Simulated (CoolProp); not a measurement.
The fluid at 506.63 K and 16.1 MPa is throttled through a valve to 11 MPa with no heat exchange. The same conditions are run with several fluids, on thermodynamics alone (safety and materials aside).

Model: reference Helmholtz-energy equation of state of each fluid (cis-2-butene: Lemmon 2005; isobutane: Bücker 2006; neopentane: Lemmon 2006; diethyl ether: Thol 2014; ammonia: Gao 2020), in CoolProp.

**Question.** Rank cis-2-butene, isobutane, neopentane, diethyl ether, ammonia by temperature change (K), highest first.

**Answer.** diethyl ether (-3.3), neopentane (-3.8), isobutane (-8.0), cis-2-butene (-8.3), ammonia (-24.4)

```
fluid            final phase  final density (kg/m³)
-------------  -------------  ---------------------
cis-2-butene   supercritical                    314
isobutane      supercritical                    264
neopentane     supercritical                    341
diethyl ether  supercritical                    436
ammonia                  gas                   59.0
```
